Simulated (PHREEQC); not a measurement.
Part of a PHREEQC output (ion-association model, phreeqc.dat) (species under 1e-09 mol/kgw left out):

```
Initial solution 1.

-----------------------------Solution composition------------------------------

	Elements           Molality       Moles

	B                 1.700e-02   1.700e-02
	Cl                9.412e-02   9.412e-02
	Na                8.300e-04   8.300e-04
	S(6)              8.300e-04   8.300e-04
	Zn                4.700e-02   4.700e-02

----------------------------Description of solution----------------------------

                                       pH  =   3.118      Charge balance
                                       pe  =   4.000
    Specific Conductance (µS/cm,  25°C)  = 9008
                        Density (g/cm³)  =   1.00333
                               Volume (L)  =   1.00422
                        Activity of water  =   0.997
                 Ionic strength (mol/kgw)  =   1.342e-01
                       Mass of water (kg)  =   1.000e+00
                 Total alkalinity (eq/kg)  =  -9.500e-04
                       Temperature (°C)  =  25.00
                  Electrical balance (eq)  =   3.639e-15
 Percent error, 100*(Cat-|An|)/(Cat+|An|)  =   0.00
                               Iterations  =  10
                                  Total H  = 1.110644e+02
                                  Total O  = 5.556054e+01

----------------------------Distribution of species----------------------------

                                               Log       Log       Log    mole V
   Species          Molality    Activity  Molality  Activity     Gamma  cm³/mol

   H+              9.375e-04   7.626e-04    -3.028    -3.118    -0.090      0.00
   H2O             5.551e+01   9.973e-01     1.744    -0.001     0.000     18.07
B             1.700e-02
   H3BO3           1.700e-02   1.753e-02    -1.770    -1.756     0.013     39.23
   H2BO3-          1.729e-08   1.323e-08    -7.762    -7.878    -0.116     (0)
Cl            9.412e-02
   Cl-             9.016e-02   6.718e-02    -1.045    -1.173    -0.128     18.38
   ZnCl+           3.536e-03   2.645e-03    -2.451    -2.578    -0.126    -14.17
   ZnCl2           1.804e-04   1.861e-04    -3.744    -3.730     0.013    102.03
   ZnCl3-          1.875e-05   1.403e-05    -4.727    -4.853    -0.126     16.26
   ZnCl4-2         1.383e-06   4.723e-07    -5.859    -6.326    -0.467    146.86
   ZnOHCl          4.126e-08   4.256e-08    -7.384    -7.371     0.013     (0)
Na            8.300e-04
   Na+             8.295e-04   6.375e-04    -3.081    -3.196    -0.114     -1.03
   NaSO4-          5.369e-07   4.136e-07    -6.270    -6.383    -0.113     16.78
S(6)          8.300e-04
   ZnSO4           4.304e-04   4.439e-04    -3.366    -3.353     0.013     21.71
   SO4-2           3.838e-04   1.295e-04    -3.416    -3.888    -0.472     15.78
   HSO4-           1.254e-05   9.599e-06    -4.902    -5.018    -0.116     40.58
   Zn(SO4)2-2      1.362e-06   4.671e-07    -5.866    -6.331    -0.465    -10.88
   NaSO4-          5.369e-07   4.136e-07    -6.270    -6.383    -0.113     16.78
Zn            4.700e-02
   Zn+2            4.283e-02   1.463e-02    -1.368    -1.835    -0.467    -24.60
   ZnCl+           3.536e-03   2.645e-03    -2.451    -2.578    -0.126    -14.17
   ZnSO4           4.304e-04   4.439e-04    -3.366    -3.353     0.013     21.71
   ZnCl2           1.804e-04   1.861e-04    -3.744    -3.730     0.013    102.03
   ZnCl3-          1.875e-05   1.403e-05    -4.727    -4.853    -0.126     16.26
   ZnCl4-2         1.383e-06   4.723e-07    -5.859    -6.326    -0.467    146.86
   Zn(SO4)2-2      1.362e-06   4.671e-07    -5.866    -6.331    -0.465    -10.88
   ZnOHCl          4.126e-08   4.256e-08    -7.384    -7.371     0.013     (0)
   ZnOH+           2.741e-08   2.098e-08    -7.562    -7.678    -0.116     (0)

------------------------------Saturation indices-------------------------------

  Phase               SI** log IAP   log K(298 K,   1 atm)

  H2(g)           -14.28    -17.39   -3.10  H2
  H2O(g)           -1.50     -0.00    1.50  H2O
  Halite           -5.94     -4.37    1.57  NaCl
  O2(g)           -54.72    -57.61   -2.89  O2
  Zn(OH)2(e)       -7.10      4.40   11.50  Zn(OH)2

**For a gas, SI = log10(fugacity). Fugacity = pressure * phi / 1 atm.
  For ideal gases, phi = 1.
```

### Question
What share of the S does its main species hold, and what mean charge does dissolved S carry?

### Answer
ZnSO4 holds 52 % of the S; over all its species the charge per S is -0.94.

Precipitation was switched off in this run. Species that the database lacks are ignored. Rows of some solids may be left out of the saturation table. The pe isn't typed and stays at its default of 4, so the indices of metals, sulfur and redox gases mean little.
